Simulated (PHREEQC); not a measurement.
# Brine: an equilibrium model

Solution (20 °C): 1.7 mol NaCl, 0.2 mol CaCl2 and 8.1e-05 mol H4SiO4 per kg of water. Closed to the air; pH follows from the charge balance.

Computed with PHREEQC (Pitzer model, pitzer.dat).

Problem. Give the saturation index SI = log(IAP/K) of SiO2(a) (SiO2), Halite (NaCl), before anything precipitates. Which could form?

Solution. SiO2(a) -1.20; Halite -1.35. All of them are undersaturated. (pH 6.52.)

In brines, pH and single-ion activities rest on the MacInnes convention.

A positive SI says that a solid can form, not how fast.
